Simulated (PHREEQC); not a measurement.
Predominance of Mn at 25 °C: total Mn 1e-05 mol/kgw, Cl 0.014, in an inert sodium salt; pH is set by adding NaOH or an inert acid, and the ionic strength runs from 0.043 to 0.18 mol/kgw over the map. No CO2 enters from the air. The second axis is pe, inside the stability field of water, with full redox equilibrium. The run lets Pyrochroite, Pyrolusite, Manganite, Hausmannite, Bixbyite precipitate or redissolve, and no other solid.  Each point names the form that holds most of the Mn.

Model: ion-association model, wateq4f.dat, run in PHREEQC.

Q: At pe = 5, how does the predominant form change with pH (grid from 1 to 13, step 1)?

A: Mn+2 at pH 1 to 8; Hausmannite (solid) at pH 9; Bixbyite (solid) at pH 10 to 11; Pyrolusite (solid) at pH 12 to 13.

Q: At pe = 6, how does the predominant form change with pH (grid from 1 to 13, step 1)?

A: Mn+2 at pH 1 to 8; Bixbyite (solid) at pH 9 to 10; Pyrolusite (solid) at pH 11 to 13.

Phases and species missing from the database can't appear, and slow reactions may keep a real system off this map.  Bromine and chlorine redox is not in the database.
